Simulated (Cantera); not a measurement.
A closed system holds: 1 mol acetone, 0.028 mol CO₂, held at 2027 °C and 5.60 bar.

These are equilibrium values from Cantera (NASA tables, ideal gas, pure condensed phases), not measurements of a reactor. Candidate condensed phases: C, C₆H₆, C₇H₈, C₈H₁₈, H₂O; 110 gas species. The feed counts by its element totals alone. Kinetics and transport are ignored.

Base state: H₂ 0.733, CO 0.260, H 0.00350, C₂H₂ (acetylene) 0.00317, CH₄ 0.000643, CH₃ 5.77e-5, H₂O 4.46e-5, C₂H₄ 2.04e-5 (mole fractions); condensed: C(graphite).

Task: What changes in the equilibrium state with this change: CO₂ from 0.028 to 2.5 mol?

Result: 
```csv
species,before,after
CO,0.260,0.631
H₂,0.733,0.308
H₂O,4.46e-5,0.0430
CO₂,2.82e-6,0.0157
C₂H₂ (acetylene),0.00317,1.49e-9
C₂H₄,2.04e-5,<1e-9
CH₄,0.000643,1.21e-7
"C(graphite), mol",1.94,0
```

Task: What changes in the equilibrium state with this change: pressure from 5.60 bar to 3.40 bar?

Result: 
```
species             before     after
----------------  --------  --------
H₂                   0.733     0.732
CO                   0.260     0.260
H                  0.00350   0.00449
CH₄               0.000643  0.000390
H₂O                4.46e-5   2.70e-5
C₂H₄               2.04e-5   1.24e-5
CH₃                5.77e-5   4.49e-5
C₂H₂ (acetylene)   0.00317   0.00316
C(graphite), mol      1.94      1.94
```
